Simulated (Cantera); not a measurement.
Source: NASA polynomial tables (part measured, part estimated), evaluated in Cantera. Values are per mole of reaction as written; species without (g) are pure solids or liquids, kept so even where they would boil at 1 bar.

O3(g) + 3 Ca(g) → 3 CaO, with ΔH° = -2580.4 kJ and ΔS° = -588.8 J/K at 300 K.

### Question
How far is the shortcut ΔG° ≈ ΔH°(300 K) − T·ΔS°(300 K) from the full temperature-dependent value at 1123, 1273, 1423, 1573, 1723, 1873, 2023, 2173, 2323, 2473, 2623 K?

### Answer
| T (K) | shortcut (kJ) | full (kJ) | difference (kJ) | difference in log10 K |
|---|---|---|---|---|
| 1123 | -1919.2 | -1942.4 | 23.2 | -1.08 |
| 1273 | -1830.9 | -1861.9 | 31.0 | -1.27 |
| 1423 | -1742.6 | -1782.3 | 39.7 | -1.46 |
| 1573 | -1654.3 | -1703.4 | 49.1 | -1.63 |
| 1723 | -1566.0 | -1625.2 | 59.2 | -1.79 |
| 1873 | -1477.6 | -1547.5 | 69.9 | -1.95 |
| 2023 | -1389.3 | -1470.5 | 81.2 | -2.10 |
| 2173 | -1301.0 | -1393.9 | 92.9 | -2.23 |
| 2323 | -1212.7 | -1317.8 | 105.1 | -2.36 |
| 2473 | -1124.4 | -1242.0 | 117.7 | -2.49 |
| 2623 | -1036.1 | -1166.6 | 130.5 | -2.60 |
The shortcut ignores the heat-capacity change of the reaction.
